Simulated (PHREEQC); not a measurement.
1.1 g of hydrous ferric oxide (600 m²/g; 0.2 weak and 0.005 strong sites per Fe, Dzombak-Morel constants, diffuse double layer) in 1 kg of water with 0.1 mol/kgw of an inert sodium salt and 2.5e-05 mol NaAsO2, at 25 °C; the pH is set by adding NaOH or the inert anion's acid. No oxygen is let in. The system is closed to CO2. Precipitation was switched off in this run.

Base run: PHREEQC, ion-association model, wateq4f.dat. Each further column changes one thing. The table gives surface charge σ (C/m²).

```json
[
 {"pH": "4", "base": "0.319", "background salt from 0.1 to 0.01 mol/kgw": "0.218", "oxide from 1.1 to 5.5 g/kgw": "0.322", "0.012 mol/kgw NiCl2 added": "0.328"},
 {"pH": "5.33", "base": "0.176", "background salt from 0.1 to 0.01 mol/kgw": "0.089", "oxide from 1.1 to 5.5 g/kgw": "0.178", "0.012 mol/kgw NiCl2 added": "0.194"},
 {"pH": "6.67", "base": "0.063", "background salt from 0.1 to 0.01 mol/kgw": "0.025", "oxide from 1.1 to 5.5 g/kgw": "0.063", "0.012 mol/kgw NiCl2 added": "0.146"},
 {"pH": "8", "base": "0.004", "background salt from 0.1 to 0.01 mol/kgw": "0.001", "oxide from 1.1 to 5.5 g/kgw": "0.004", "0.012 mol/kgw NiCl2 added": "0.162"},
 {"pH": "9.33", "base": "-0.050", "background salt from 0.1 to 0.01 mol/kgw": "-0.020", "oxide from 1.1 to 5.5 g/kgw": "-0.051", "0.012 mol/kgw NiCl2 added": "0.154"},
 {"pH": "10.67", "base": "-0.153", "background salt from 0.1 to 0.01 mol/kgw": "-0.075", "oxide from 1.1 to 5.5 g/kgw": "-0.155", "0.012 mol/kgw NiCl2 added": "0.052"},
 {"pH": "12", "base": "-0.307", "background salt from 0.1 to 0.01 mol/kgw": "-0.230", "oxide from 1.1 to 5.5 g/kgw": "-0.308", "0.012 mol/kgw NiCl2 added": "-0.046"}
]
```

 In at least one series the solution becomes supersaturated in solids that the run did not let form, among them Ni(OH)2.
